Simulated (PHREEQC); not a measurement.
A PHREEQC input (ion-association model, phreeqc.dat):

```
SOLUTION 1
  temp 15
  units mg/L
  pH 6.31
  pe 10.3
  Na 0.011
  K 1.28e-06
  Ca 0.0575
  Mg 0.000272
  Cl 0.0905
  S(6) 0.0286 as S
  Alkalinity 0.00953 as HCO3
  Ba 0.00864
END
USE solution 1
EQUILIBRIUM_PHASES 1
  Gypsum 0 0
  CO2(g) -2.5 10
END
```

The run finishes without an error or a warning.

Its last state differs from that of the intended input:

```csv
quantity,as run,intended
ionic strength (mol/kgw),1.38e-5,1.26e-5
HSO4- (mol/kgw),5.09e-10,1.70e-10
CaSO4 (mol/kgw),2.03e-10,6.80e-11
SI of Barite (BaSO4),-3.32,-3.80
SI of Gypsum (CaSO4:2H2O),-7.32,-7.80
```

One thing in the input isn't as intended. What explains the difference?

This is not unique; one that fits is The fault: sulfate typed 'as S' though the number is for SO4. The line should read `as SO4` where the input has `as S`.
